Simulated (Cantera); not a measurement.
Source: NASA polynomial tables (part measured, part estimated), evaluated in Cantera. Values are per mole of reaction as written; species without (g) are pure solids or liquids, kept so even where they would boil at 1 bar.

Problem. Between 898 and 1898 K, where is each reaction favourable under standard conditions?
- Cr2O3 + 2 N(g) → 3 O(g) + 2 CrN

Solution. 
- Cr2O3 + 2 N(g) → 3 O(g) + 2 CrN: ΔG° is 547 kJ at 898 K and 371 kJ at 1898 K; it stays positive (K < 1). ΔH° is 706 kJ and ΔS° 176 J/K at 1898 K.
